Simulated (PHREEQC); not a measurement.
A made-up water analysis in mg/kgw, 85 °C, pH 7:

```tsv
constituent	mg/kgw
Na	4520
K	402
Ca	286
Mg	556
Cl	8890
S(6) as SO4	926
Alkalinity as HCO3	25.9
B	8.02
Mn(2)	360
Sr	176
```

Valence states are taken as typed.

All values are PHREEQC results (ion-association model, phreeqc.dat), not measurements.

**Question.** The ionic strength comes out as 0.302 mol/kgw. What activity coefficients do SrHCO3+, KSO4-, Cl-, MnCl3-, Ca+2 get?

**Answer.** SrHCO3+ 0.70, KSO4- 0.70, Cl- 0.65, MnCl3- 0.69, Ca+2 0.25.

Precipitation was switched off in this run. Saturation is exceeded, for instance for Rhodochrosite, Celestite; the values hold only as long as no solid forms. Species that the database lacks are ignored. At this temperature some constants are extrapolated from 25 °C, and those without enthalpy data are left unchanged.
